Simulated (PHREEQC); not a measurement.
**Alkaline etch or developer (model solution)**

Make-up at 20 °C: 11 mmol/kgw KOH and 1.6 mmol/kgw H4SiO4. Closed to the air; pH follows from the charge balance.

Equilibrium calculation in PHREEQC: ion-association model, phreeqc.dat.

Problem. Give the saturation index SI = log(IAP/K) of Quartz (SiO2), SiO2(a) (SiO2), Chalcedony (SiO2), before anything precipitates. Which could form?

Solution. Quartz -1.00; SiO2(a) -2.30; Chalcedony -1.44. All of them are undersaturated. (pH 12.09.)
